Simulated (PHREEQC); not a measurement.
PHREEQC input (ion-association model, phreeqc.dat):

```
SOLUTION 1
  temp 25
  units mol/kgw
  pH 7 charge
  Cl 0.18711
  Cu(2) 0.093
  Fe(3) 0.00037
END
```

Output:

```
Initial solution 1.

-----------------------------Solution composition------------------------------

	Elements           Molality       Moles

	Cl                1.871e-01   1.871e-01
	Cu(2)             9.300e-02   9.300e-02
	Fe(3)             3.700e-04   3.700e-04

----------------------------Description of solution----------------------------

                                       pH  =   3.512      Charge balance
                                       pe  =   4.000
    Specific Conductance (µS/cm,  25°C)  = 15633
                        Density (g/cm³)  =   1.00839
                               Volume (L)  =   1.00415
                        Activity of water  =   0.995
                 Ionic strength (mol/kgw)  =   2.559e-01
                       Mass of water (kg)  =   1.000e+00
                 Total alkalinity (eq/kg)  =  -7.400e-04
                       Temperature (°C)  =  25.00
                  Electrical balance (eq)  =   6.746e-13
 Percent error, 100*(Cat-|An|)/(Cat+|An|)  =   0.00
                               Iterations  =   9
                                  Total H  = 1.110132e+02
                                  Total O  = 5.550661e+01

----------------------------Distribution of species----------------------------

                                               Log       Log       Log    mole V
   Species          Molality    Activity  Molality  Activity     Gamma  cm³/mol

   H+              3.903e-04   3.076e-04    -3.409    -3.512    -0.103      0.00
   OH-             4.769e-11   3.275e-11   -10.322   -10.485    -0.163     -3.38
   H2O             5.551e+01   9.954e-01     1.744    -0.002     0.000     18.07
Cl            1.871e-01
   Cl-             1.745e-01   1.217e-01    -0.758    -0.915    -0.157     18.51
   CuCl+           1.153e-02   8.070e-03    -1.938    -2.093    -0.155      1.24
   CuCl2           4.972e-04   5.274e-04    -3.303    -3.278     0.026     31.02
   FeCl+2          3.504e-05   9.568e-06    -4.455    -5.019    -0.564     (0)
   FeCl2+          7.195e-06   5.202e-06    -5.143    -5.284    -0.141     (0)
   CuCl3-          3.254e-07   2.278e-07    -6.488    -6.643    -0.155     (0)
   FeCl3           5.968e-08   6.331e-08    -7.224    -7.199     0.026     (0)
   CuCl4-2         5.087e-10   1.389e-10    -9.294    -9.857    -0.564     (0)
Cu(2)         9.300e-02
   Cu+2            8.097e-02   2.463e-02    -1.092    -1.608    -0.517    -25.68
   CuCl+           1.153e-02   8.070e-03    -1.938    -2.093    -0.155      1.24
   CuCl2           4.972e-04   5.274e-04    -3.303    -3.278     0.026     31.02
   CuOH+           1.139e-06   7.972e-07    -5.943    -6.098    -0.155     (0)
   Cu2(OH)2+2      9.395e-07   2.781e-07    -6.027    -6.556    -0.529     (0)
   CuCl3-          3.254e-07   2.278e-07    -6.488    -6.643    -0.155     (0)
   Cu(OH)2         5.082e-09   5.390e-09    -8.294    -8.268     0.026     (0)
   CuCl4-2         5.087e-10   1.389e-10    -9.294    -9.857    -0.564     (0)
   Cu(OH)3-        1.425e-18   1.051e-18   -17.846   -17.978    -0.132     (0)
   Cu(OH)4-2       2.293e-27   6.787e-28   -26.640   -27.168    -0.529     (0)
Fe(3)         3.700e-04
   FeOH+2          1.992e-04   5.439e-05    -3.701    -4.264    -0.564     (0)
   Fe(OH)2+        7.972e-05   5.829e-05    -4.098    -4.234    -0.136     (0)
   FeCl+2          3.504e-05   9.568e-06    -4.455    -5.019    -0.564     (0)
   Fe+3            2.218e-05   2.603e-06    -4.654    -5.584    -0.930     (0)
   Fe2(OH)2+4      1.037e-05   7.964e-08    -4.984    -7.099    -2.115     (0)
   FeCl2+          7.195e-06   5.202e-06    -5.143    -5.284    -0.141     (0)
   Fe3(OH)4+5      1.955e-06   9.698e-10    -5.709    -9.013    -3.304     (0)
   FeCl3           5.968e-08   6.331e-08    -7.224    -7.199     0.026     (0)
   Fe(OH)3         2.291e-08   2.430e-08    -7.640    -7.614     0.026     (0)
   Fe(OH)4-        9.809e-14   7.172e-14   -13.008   -13.144    -0.136     (0)
H(0)          1.263e-18
   H2              6.315e-19   6.698e-19   -18.200   -18.174     0.026     28.61
O(0)          0.000e+00
   O2              0.000e+00   0.000e+00   -56.062   -56.036     0.026     30.40

------------------------------Saturation indices-------------------------------

  Phase               SI** log IAP   log K(298 K,   1 atm)

  Fe(OH)3(a)        0.05      4.95    4.89  Fe(OH)3
  Goethite          5.95      4.95   -1.00  FeOOH
  H2(g)           -15.07    -18.17   -3.10  H2
  H2O(g)           -1.50     -0.00    1.50  H2O
  Hematite         13.91      9.90   -4.01  Fe2O3
  O2(g)           -53.14    -56.04   -2.89  O2

**For a gas, SI = log10(fugacity). Fugacity = pressure * phi / 1 atm.
  For ideal gases, phi = 1.
```

Precipitation was switched off in this run. Examples of supersaturated solids here: Hematite (slow to form), Goethite (slow to form). Others may be too. Complexes and solids missing from the database can't appear. Rows of some solids may be left out of the saturation table. The pe isn't typed and stays at its default of 4, so the indices of metals, sulfur and redox gases mean little. The printed conductance leaves out ions that have no diffusion coefficient in the database.
